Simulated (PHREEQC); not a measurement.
Part of a PHREEQC output (ion-association model, phreeqc.dat) (species under 1e-09 mol/kgw left out):

```
Initial solution 1.

-----------------------------Solution composition------------------------------

	Elements           Molality       Moles

	B                 1.700e-04   1.700e-04
	C(4)              1.000e-02   1.000e-02
	K                 2.000e-02   2.000e-02

----------------------------Description of solution----------------------------

                                       pH  =  10.506      Charge balance
                                       pe  =   4.000
    Specific Conductance (µS/cm,  50°C)  = 4323
                        Density (g/cm³)  =   0.98924
                               Volume (L)  =   1.01233
                        Activity of water  =   0.999
                 Ionic strength (mol/kgw)  =   2.775e-02
                       Mass of water (kg)  =   1.000e+00
                 Total alkalinity (eq/kg)  =   2.000e-02
                       Total CO2 (mol/kg)  =   1.000e-02
                       Temperature (°C)  =  50.00
                  Electrical balance (eq)  =   4.250e-17
 Percent error, 100*(Cat-|An|)/(Cat+|An|)  =   0.00
                               Iterations  =   9
                                  Total H  = 1.110171e+02
                                  Total O  = 5.553881e+01

----------------------------Distribution of species----------------------------

                                               Log       Log       Log    mole V
   Species          Molality    Activity  Molality  Activity     Gamma  cm³/mol

   OH-             2.084e-03   1.755e-03    -2.681    -2.756    -0.075     -3.61
   H2O             5.551e+01   9.995e-01     1.744    -0.000     0.000     18.23
B             1.700e-04
   H2BO3-          1.651e-04   1.399e-04    -3.782    -3.854    -0.072     (0)
   H3BO3           4.942e-06   4.974e-06    -5.306    -5.303     0.003     40.67
C(4)          1.000e-02
   CO3-2           7.751e-03   4.123e-03    -2.111    -2.385    -0.274     -4.67
   HCO3-           2.249e-03   1.920e-03    -2.648    -2.717    -0.069     25.91
   CO2             1.149e-07   1.157e-07    -6.940    -6.937     0.003     35.66
K             2.000e-02
   K+              2.000e-02   1.686e-02    -1.699    -1.773    -0.074      9.72

------------------------------Saturation indices-------------------------------

  Phase               SI** log IAP   log K(323 K,   1 atm)

  CO2(g)           -5.23     -6.94   -1.71  CO2
  H2(g)           -29.13    -32.26   -3.14  H2
  H2O(g)           -0.92     -0.00    0.92  H2O
  O2(g)           -17.38    -20.41   -3.03  O2

**For a gas, SI = log10(fugacity). Fugacity = pressure * phi / 1 atm.
  For ideal gases, phi = 1.
```

Question: What share of the C does its main species hold, and what mean charge does dissolved C carry?

Answer: CO3-2 holds 78 % of the C; over all its species the charge per C is -1.78.

This is a speciation only: nothing precipitates in the calculation. Constants without temperature data keep their 25 °C values here. Rows of some solids may be left out of the saturation table. The pe isn't typed and stays at its default of 4, so the indices of metals, sulfur and redox gases mean little. Solids whose constants lack an enthalpy keep their 25 °C log K in the table.
